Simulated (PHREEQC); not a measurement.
Part of a PHREEQC output (ion-association model, wateq4f.dat) (species under 1e-09 mol/kgw left out):

```
Initial solution 1.

-----------------------------Solution composition------------------------------

	Elements           Molality       Moles

	F                 9.000e-04   9.000e-04
	N(-3)             3.000e-04   3.000e-04
	Si                1.500e-04   1.500e-04
	Tma               2.000e-03   2.000e-03

----------------------------Description of solution----------------------------

                                       pH  =  11.307      Charge balance
                                       pe  =   4.000
                        Activity of water  =   1.000
                 Ionic strength (mol/kgw)  =   2.007e-03
                       Mass of water (kg)  =   1.000e+00
                 Total alkalinity (eq/kg)  =   1.400e-03
                       Temperature (°C)  =  15.00
                  Electrical balance (eq)  =  -1.952e-17
 Percent error, 100*(Cat-|An|)/(Cat+|An|)  =  -0.00
                               Iterations  =   9
                                  Total H  = 1.110148e+02
                                  Total O  = 5.550778e+01

----------------------------Distribution of species----------------------------

                                               Log       Log       Log    mole V
   Species          Molality    Activity  Molality  Activity     Gamma  cm³/mol

   OH-             9.610e-04   9.148e-04    -3.017    -3.039    -0.021     (0)
   H2O             5.551e+01   9.999e-01     1.744    -0.000     0.000     18.03
F             9.000e-04
   F-              9.000e-04   8.568e-04    -3.046    -3.067    -0.021     (0)
N(-3)         3.000e-04
   NH3             2.944e-04   2.944e-04    -3.531    -3.531     0.000     (0)
   NH4+            5.557e-06   5.292e-06    -5.255    -5.276    -0.021     (0)
Si            1.500e-04
   H3SiO4-         1.423e-04   1.355e-04    -3.847    -3.868    -0.021     (0)
   H4SiO4          6.563e-06   6.566e-06    -5.183    -5.183     0.000     (0)
   H2SiO4-2        1.135e-06   9.372e-07    -5.945    -6.028    -0.083     (0)
Tma           2.000e-03
   Tma+            2.000e-03   1.905e-03    -2.699    -2.720    -0.021     (0)

------------------------------Saturation indices-------------------------------

  Phase               SI** log IAP   log K(288 K,   1 atm)

  Chalcedony       -1.51     -5.18   -3.67  SiO2
  Cristobalite     -1.46     -5.18   -3.73  SiO2
  H2(g)           -30.61    -33.72   -3.11  H2
  H2O(g)           -1.78     -0.00    1.78  H2O
  NH3(g)           -5.51     -3.53    1.98  NH3
  O2(g)           -25.47    -28.28   -2.81  O2
  Quartz           -1.05     -5.18   -4.13  SiO2
  Silicagel        -2.05     -5.18   -3.13  SiO2
  SiO2(a)          -2.39     -5.18   -2.80  SiO2

**For a gas, SI = log10(fugacity). Fugacity = pressure * phi / 1 atm.
  For ideal gases, phi = 1.
```

Task: What share of the N does its main species hold, and what mean charge does dissolved N carry?

Result: NH3 holds 98 % of the N; over all its species the charge per N is 0.02.

This is a speciation only: nothing precipitates in the calculation. (CH3)4N+ isn't in the database: it is added as a free cation with an ion size of 4 Å. SiF6-2 is the database's only silicon fluoride. Rows of some solids may be left out of the saturation table. The pe isn't typed and stays at its default of 4, so the indices of metals, sulfur and redox gases mean little. Solids whose constants lack an enthalpy keep their 25 °C log K in the table.
